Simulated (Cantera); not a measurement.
**Adiabatic ignition**

An adiabatic, constant-volume homogeneous reactor starts with CH4 : C2H6 : O2 : N2 : H2O = 1 : 0.041 : 5.36 : 20.1 : 0.62 (molar parts), equivalence ratio 0.40, at 1750 K and 180 Torr.

Computed with Cantera and GRI-Mech 3.0 (53 species, 325 reactions).

```
t (s)     T (K)  P (bar)   x CH4    x C2H6   x O2      x CO   x CH2CO   x H2O    x H2O2
--------  -----  -------  ------  --------  -----  --------  --------  ------  --------
2.00e-6    1750    0.240  0.0369   0.00149  0.198  5.81e-10    <1e-12  0.0229  8.55e-10
8.60e-6    1749    0.240  0.0369   0.00140  0.198   8.67e-8  6.20e-11  0.0229   1.41e-8
3.69e-5    1746    0.240  0.0367   0.00109  0.197   1.12e-5   5.93e-8  0.0230   2.09e-7
0.000159   1829    0.253  0.0249  0.000201  0.185   0.00560  0.000124  0.0345   6.51e-6
0.000682   2373    0.334  <1e-12    <1e-12  0.112   0.00995    <1e-12  0.0817   6.16e-8
0.00293    2513    0.350  <1e-12    <1e-12  0.113   0.00687    <1e-12  0.0871   1.21e-7
0.0126     2511    0.350  <1e-12    <1e-12  0.110   0.00657    <1e-12  0.0878   1.24e-7
0.0541     2500    0.348  <1e-12    <1e-12  0.107   0.00635    <1e-12  0.0883   1.20e-7
0.233      2499    0.348  <1e-12    <1e-12  0.106   0.00633    <1e-12  0.0883   1.20e-7
1.00       2499    0.348  <1e-12    <1e-12  0.106   0.00633    <1e-12  0.0883   1.20e-7
```
x: mole fraction; the columns are a selection and need not sum to one.

The time of steepest temperature rise is 0.199 ms and the temperature at 1.00 s comes out as 2499 K. The equilibrium temperature is 2499 K and the x(CH4) at 1.00 s is <1e-12 (gas-phase equilibrium <1e-12). The x(C2H6) at 1.00 s is <1e-12 (gas-phase equilibrium <1e-12) and the x(O2) at 1.00 s is 0.106 (gas-phase equilibrium 0.106).
